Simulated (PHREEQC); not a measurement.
# Geothermal or formation water (model solution)

Synthetic water in mg/kgw, 90 °C, pH 7.37: Na 4650; K 62.4; Ca 151; Mg 103; Cl 5880; S(6) as SO4 2670; Alkalinity as HCO3 14.6; Ba 2.75.

Valence states are taken as typed.

All values are PHREEQC results (Pitzer model, pitzer.dat), not measurements.

| Quantity | Result |
|---|---|
| ionic strength | 0.257 mol/kgw |
| activity of water | 0.994 |
| specific conductance | 56600 µS/cm |
| density | 0.975 g/cm³ |
| osmotic coefficient | 0.878 |
| charge-balance error | -0.4 % |

| species | molality | activity | log γ |
|---|---|---|---|
| Na+ | 0.202 | 0.140 | -0.160 |
| Cl- | 0.166 | 0.112 | -0.172 |
| SO4-2 | 0.0278 | 0.00446 | -0.794 |
| Mg+2 | 0.00423 | 0.000795 | -0.727 |
| Ca+2 | 0.00377 | 0.000610 | -0.791 |
| K+ | 0.00160 | 0.00107 | -0.172 |
| HCO3- | 0.000218 | 0.000147 | -0.171 |
| Ba+2 | 2.00e-5 | 3.63e-6 | -0.741 |
| OH- | 1.42e-5 | 9.17e-6 | -0.191 |

No solid was allowed to form. Examples of supersaturated solids here: Barite. Others may be too. Species that the database lacks are ignored. Constants without temperature data keep their 25 °C values here.
